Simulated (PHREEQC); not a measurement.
**Alkaline etch or developer (model solution)**

Dissolve 21 mmol/kgw KOH, 0.18 mmol/kgw Na2SiO3 and 5.8 mmol/kgw K2CO3 at 25 °C. Closed to the air; pH follows from the charge balance.

Computed with PHREEQC (ion-association model, phreeqc.dat).

**Question.** Give the saturation index SI = log(IAP/K) of SiO2(a) (SiO2), Chalcedony (SiO2), Quartz (SiO2), before anything precipitates. Which could form?

**Answer.** SiO2(a) -3.60; Chalcedony -2.76; Quartz -2.33. All of them are undersaturated. (pH 12.24.)
